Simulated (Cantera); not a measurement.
Input: 1 mol SiF₄, 0.66 mol N₂O, a varied amount of H₂, equilibrated at 133 Pa.

Method: chemical equilibrium by Gibbs-energy minimisation in Cantera with the NASA 1993 tables (ideal gas, pure condensed phases). Candidate condensed phases: H₂O, Si, SiO₂, Si₂N₂O, Si₃N₄; 58 gas species. The tables' values for SiF₂, SiF₃ are old estimates. The tables hold silica as quartz up to 1696 K and as liquid above; real silica turns to tridymite and cristobalite and melts near 1996 K. The numbers say what is thermodynamically allowed, not how fast it happens.

### Question
What condenses at these points (T in K, n(H₂) in mol): (1648, 25); (1548, 0.65); (1373, 4); (1598, 7.3); (1548, 4)?

### Answer
| T (K) | n(H₂) in mol | condensed phases | Si condensed (%) |
|---|---|---|---|
| 1648 | 25 | gas only | 0.0 |
| 1548 | 0.65 | SiO₂ | 32.0 |
| 1373 | 4 | SiO₂ | 32.4 |
| 1598 | 7.3 | SiO₂ | 25.8 |
| 1548 | 4 | SiO₂ | 32.0 |
